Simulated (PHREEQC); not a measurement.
# Buffer: an equilibrium model

Solution (25 °C): 1.9 mmol/kgw NaHSO4, 1 mmol/kgw Na2B4O7 and 27 mmol/kgw KCl. Closed to the air; pH follows from the charge balance.

Equilibrium calculation in PHREEQC: ion-association model, phreeqc.dat.

Task: Give the saturation index SI = log(IAP/K) of Halite (NaCl), Sylvite (KCl), before anything precipitates. Which could form?

Result: Halite -5.70; Sylvite -4.19. All of them are undersaturated. (pH 7.57.)
